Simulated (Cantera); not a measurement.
Input (Python, Cantera) and output of one run.

```python
import numpy as np
import cantera as ct

gas_names = """
    C CCL CCL2 CCL3 CCL4 CH CHCL CHCL3 CH2 CH2CL2 CH3 CH3CL CH4 C2 C2CL2 C2CL4 C2CL6 C2H C2HCL
    C2H2,acetylene C2H2,vinylidene C2H3,vinyl C2H4 C2H5 C2H6 C3 C3H3,propargyl C3H4,allene C3H4,propyne
    C3H4,cyclo- C3H5,allyl C3H6,propylene C3H6,cyclo- C3H7,n-propyl C3H7,i-propyl C3H8 C4 C4H2
    C4H4,1,3-cyclo- C4H6,butadiene C4H6,2-butyne C4H6,cyclo- C4H8,1-butene C4H8,cis2-buten
    C4H8,tr2-butene C4H8,isobutene C4H8,cyclo- C4H9,n-butyl C4H9,i-butyl C4H9,s-butyl C4H9,t-butyl
    C4H10,isobutane C4H10,n-butane C5 C5H6,1,3cyclo- C5H8,cyclo- C5H10,1-pentene C5H10,cyclo-
    C5H11,pentyl C5H11,t-pentyl C5H12,n-pentane C5H12,i-pentane CH3C(CH3)2CH3 C6H2 C6H5,phenyl C6H6
    C6H10,cyclo- C6H12,1-hexene C6H12,cyclo- C6H13,n-hexyl C7H7,benzyl C7H8 C7H14,1-heptene
    C7H15,n-heptyl C7H16,n-heptane C8H8,styrene C8H10,ethylbenz C8H16,1-octene C8H17,n-octyl
    C8H18,isooctane C8H18,n-octane C9H19,n-nonyl C10H8,naphthale C10H21,n-decyl C12H9,o-bipheny
    C12H10,bipheny CL CL2 H HCL H2 Si SiC SiC2 SiC4H12 SiCL SiCL2 SiCL3 SiCL4 SiH SiHCL3 SiH2 SiH2CL2
    SiH3 SiH3CL SiH4 Si2 Si2C Si3
""".split()
cond_names = """
    C(gr) C6H6(L) C7H8(L) C8H18(L),n-octa Si(cr) Si(L) SiC(b)
""".split()


def load(file, names, dense=False):
    # The tables refer to 1 bar. Condensed volumes are neglected.
    table = {s.name: s for s in ct.Species.list_from_file(file)}
    out = []
    for n in names:
        d = dict(table[n].input_data)
        d["thermo"] = dict(d["thermo"], **{"reference-pressure": 1e5})
        if dense:
            d["equation-of-state"] = {"model": "constant-volume", "density": "1e6 g/cm^3"}
        out.append(ct.Species.from_dict(d))
    return out


gas = ct.Solution(thermo="ideal-gas", species=load("nasa_gas.yaml", gas_names))
cond = {s.name: ct.Solution(thermo="fixed-stoichiometry", species=[s], name=s.name)
        for s in load("nasa_condensed.yaml", cond_names, dense=True)}
atoms = {
    '(CH3)2SiCl2': {'C': 2, 'H': 6, 'Si': 1, 'CL': 2},
    'C2H2': {'C': 2, 'H': 2},
    'H2': {'H': 2},
}
top_T = {'C(gr)': 4500, 'SiC(b)': 3050}  # K; cautious upper limits of use, not melting points


def equilibrate(T, P, feed):
    n = {}
    for name, mol in feed.items():
        for a, k in atoms[name].items():
            n[a] = n.get(a, 0.0) + k * mol
    gas.TPX = T, P, n
    mass = sum(n.values()) * gas.mean_molecular_weight
    gas.equilibrate("TP")
    valid = [c for c in cond.values() if c.min_temp <= T <= top_T.get(c.name, c.max_temp)]
    mix = ct.Mixture([(gas, mass / gas.mean_molecular_weight)] + [(c, 0.0) for c in valid])
    mix.T, mix.P = T, P
    mix.equilibrate("TP", solver="vcs", rtol=1e-11, max_steps=5000)
    return mix


results = []
feed = {'(CH3)2SiCl2': 1, 'C2H2': 0.28, 'H2': 12}  # mol
T = 2300  # K
P = 240  # Pa
mix = equilibrate(T, P, feed)
results.append((T, P, feed, dict(zip(mix.species_names, mix.species_moles))))
print(gas.report(threshold=1e-05))
for i in range(1, mix.n_phases):
    print(f"{mix.phase(i).name:16s} {mix.phase_moles(i):12.5e} mol")
```

Output:

```
       temperature   2300 K
          pressure   240 Pa
           density   8.9236e-05 kg/m^3
  mean mol. weight   7.1104 kg/kmol
   phase of matter   gas

                          1 kg             1 kmol
                     ---------------   ---------------
          enthalpy        1.5771e+07        1.1214e+08  J
   internal energy        1.3082e+07        9.3015e+07  J
           entropy             35785        2.5445e+05  J/K
    Gibbs function       -6.6535e+07       -4.7309e+08  J
 heat capacity c_p            4584.2             32595  J/K
 heat capacity c_v            3414.8             24281  J/K

                      mass frac. Y      mole frac. X     chem. pot. / RT
                     ---------------   ---------------   ---------------
               C2H        0.00011213        3.1854e-05           -19.319
    C2H2,acetylene            0.0108         0.0029492           -32.493
                CL           0.07367          0.014776           -26.923
                 H          0.023135           0.16319           -13.175
               HCL              0.44          0.085813           -40.098
                H2            0.1935           0.68247           -26.349
                Si           0.15367          0.038906           -8.9622
              SiC2          0.039361          0.005371           -15.106
              SiCL          0.014929         0.0016707           -35.885
             SiCL2          0.026383         0.0018952           -62.808
               SiH         0.0023664        0.00057834           -22.137
              SiH2        0.00013506        3.1904e-05           -35.311
               Si2         0.0005945        7.5255e-05           -17.924
              Si2C           0.02116         0.0022067           -20.996
     [  +95 minor]        0.00018242        3.0881e-05

C(gr)             2.20219e+00 mol
Si(L)             0.00000e+00 mol
SiC(b)            0.00000e+00 mol
```

Equilibrium computed with Cantera from the NASA thermochemical tables; the gas is ideal and each condensed phase is pure. The feed counts by its element totals alone. The tables' values for SiCl are old estimates; treat these amounts as uncertain. Gases not in the tables: Si2H6 and higher silanes.
